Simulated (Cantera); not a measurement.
Feed: 1 mol FeS, 0.67 mol O2, 0.79 mol N2.

Cantera equilibrium calculation (NASA polynomials, part measured and part estimated; ideal gas, pure solids and liquids). Candidate condensed phases: Fe, FeO, FeS, FeSO4, FeS2, Fe2O3, Fe2(SO4)3, Fe3O4, S; 19 gas species. Metal and sulfide melt together well below either melting point, which pure phases cannot show. Mutual solubility and eutectic melting of coexisting phases are not modelled. The tables' stoichiometric FeO is somewhat more stable than real wüstite, so its field is too wide. FeO, FeS: taken at fixed stoichiometry. Kinetics and transport are ignored.

What condenses at these points (T in °C, P in Pa): (1075, 4600); (550, 4600); (475, 440000); (850, 9800); (1150, 96000); (550, 440000)?


| T (°C) | P in Pa | condensed phases | Fe condensed (%) |
|---|---|---|---|
| 1075 | 4600 | FeO + FeS | 100.0 |
| 550 | 4600 | FeS + Fe3O4 | 100.0 |
| 475 | 440000 | FeS2 + Fe3O4 | 100.0 |
| 850 | 9800 | FeS + Fe3O4 | 100.0 |
| 1150 | 96000 | FeO + FeS | 100.0 |
| 550 | 440000 | FeS2 + Fe3O4 | 100.0 |
